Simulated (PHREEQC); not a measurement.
Predominance of Cd at 25 °C: total Cd 9e-06 mol/kgw, in an inert sodium salt; pH is set by adding NaOH or an inert acid, and the ionic strength runs from 0.0011 to 0.53 mol/kgw over the map. No CO2 enters from the air. The second axis is log10 of total C(4) in mol/kgw; Cd is present as Cd, under 0.21 atm of O2. Only these solids could form: Cd(OH)2, Otavite.  Each point names the form that holds most of the Cd.

Computed with PHREEQC (ion-association model, wateq4f.dat).

Question: Which form predominates at each of these points? (1) pH 1.75, log total C(4) -1.42; (2) pH 4.75, log total C(4) -4.75; (3) pH 10.75, log total C(4) -5.58; (4) pH 9.25, log total C(4) -3.92; (5) pH 13, log total C(4) -3.5; (6) pH 8.5, log total C(4) -1.

Answer: (1) Cd+2; (2) Cd+2; (3) Cd(OH)2 (solid); (4) Otavite (solid); (5) Cd(OH)2 (solid); (6) Otavite (solid).

Phases and species missing from the database can't appear, and slow reactions may keep a real system off this map.
